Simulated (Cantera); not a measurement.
Input (Python, Cantera) and output of one run.

```python
import numpy as np
import cantera as ct

gas_names = """
    C CCL CCL2 CCL3 CCL4 CH CHCL CHCL3 CH2 CH2CL2 CH3 CH3CL CH4 C2 C2CL2 C2CL4 C2CL6 C2H C2HCL
    C2H2,acetylene C2H2,vinylidene C2H3,vinyl C2H4 C2H5 C2H6 C3 C3H3,propargyl C3H4,allene C3H4,propyne
    C3H4,cyclo- C3H5,allyl C3H6,propylene C3H6,cyclo- C3H7,n-propyl C3H7,i-propyl C3H8 C4 C4H2
    C4H4,1,3-cyclo- C4H6,butadiene C4H6,2-butyne C4H6,cyclo- C4H8,1-butene C4H8,cis2-buten
    C4H8,tr2-butene C4H8,isobutene C4H8,cyclo- C4H9,n-butyl C4H9,i-butyl C4H9,s-butyl C4H9,t-butyl
    C4H10,isobutane C4H10,n-butane C5 C5H6,1,3cyclo- C5H8,cyclo- C5H10,1-pentene C5H10,cyclo-
    C5H11,pentyl C5H11,t-pentyl C5H12,n-pentane C5H12,i-pentane CH3C(CH3)2CH3 C6H2 C6H5,phenyl C6H6
    C6H10,cyclo- C6H12,1-hexene C6H12,cyclo- C6H13,n-hexyl C7H7,benzyl C7H8 C7H14,1-heptene
    C7H15,n-heptyl C7H16,n-heptane C8H8,styrene C8H10,ethylbenz C8H16,1-octene C8H17,n-octyl
    C8H18,isooctane C8H18,n-octane C9H19,n-nonyl C10H8,naphthale C10H21,n-decyl C12H9,o-bipheny
    C12H10,bipheny CL CL2 H HCL H2
""".split()
cond_names = """
    C(gr) C6H6(L) C7H8(L) C8H18(L),n-octa
""".split()


def load(file, names, dense=False):
    # The tables refer to 1 bar. Condensed volumes are neglected.
    table = {s.name: s for s in ct.Species.list_from_file(file)}
    out = []
    for n in names:
        d = dict(table[n].input_data)
        d["thermo"] = dict(d["thermo"], **{"reference-pressure": 1e5})
        if dense:
            d["equation-of-state"] = {"model": "constant-volume", "density": "1e6 g/cm^3"}
        out.append(ct.Species.from_dict(d))
    return out


gas = ct.Solution(thermo="ideal-gas", species=load("nasa_gas.yaml", gas_names))
cond = {s.name: ct.Solution(thermo="fixed-stoichiometry", species=[s], name=s.name)
        for s in load("nasa_condensed.yaml", cond_names, dense=True)}
atoms = {
    'CH3Cl': {'C': 1, 'H': 3, 'CL': 1},
}
top_T = {'C(gr)': 4500}  # K; cautious upper limits of use, not melting points


def equilibrate(T, P, feed):
    n = {}
    for name, mol in feed.items():
        for a, k in atoms[name].items():
            n[a] = n.get(a, 0.0) + k * mol
    gas.TPX = T, P, n
    mass = sum(n.values()) * gas.mean_molecular_weight
    gas.equilibrate("TP")
    valid = [c for c in cond.values() if c.min_temp <= T <= top_T.get(c.name, c.max_temp)]
    mix = ct.Mixture([(gas, mass / gas.mean_molecular_weight)] + [(c, 0.0) for c in valid])
    mix.T, mix.P = T, P
    mix.equilibrate("TP", solver="vcs", rtol=1e-11, max_steps=5000)
    return mix


results = []
feed = {'CH3Cl': 1}  # mol
T = 2550  # K
for P in [1, 5.2, 27, 140, 720, 3700, 19000, 100000]:
    mix = equilibrate(T, P, feed)
    results.append((T, P, feed, dict(zip(mix.species_names, mix.species_moles))))

top = {s: max(r[3][s] / sum(r[3][g] for g in gas_names) for r in results) for s in gas_names}
cols = sorted((s for s in top if top[s] > 0.001), key=lambda s: -top[s])[:6]
seen = [c for c in cond_names if any(r[3].get(c, 0) > 1e-12 for r in results)]
print("log10 of partial pressures in bar; condensed amounts in mol")
print(f"{'P/Pa':>10s}" + "".join(f"{s[:9]:>10s}" for s in cols + seen))
for T, P, feed, n in results:
    ng = sum(n[g] for g in gas_names)
    print(f"{P:10.4g}" + "".join(f"{np.log10(max(n[s] / ng * P / 1e5, 1e-99)):10.3f}" for s in cols)
          + "".join(f"{n.get(c, 0):10.4g}" for c in seen))
```

It prints:

```
log10 of partial pressures in bar; condensed amounts in mol
      P/Pa         H        H2       HCL        CL        C3         C     C(gr)
         1    -5.173    -7.334    -7.655    -5.647    -6.210    -6.565         0
       5.2    -4.444    -5.876    -6.183    -4.904    -5.973    -6.486    0.7063
        27    -3.788    -4.564    -4.825    -4.202    -5.973    -6.486    0.9379
       140    -3.244    -3.477    -3.653    -3.573    -5.973    -6.486    0.9714
       720    -2.799    -2.586    -2.682    -3.047    -5.973    -6.486    0.9739
      3700    -2.405    -1.797    -1.842    -2.602    -5.973    -6.486    0.9736
   1.9e+04    -2.033    -1.053    -1.071    -2.203    -5.973    -6.486    0.9733
     1e+05    -1.665    -0.318    -0.323    -1.822    -5.973    -6.486    0.9731
```

Method: chemical equilibrium by Gibbs-energy minimisation in Cantera with the NASA 1993 tables (ideal gas, pure condensed phases).
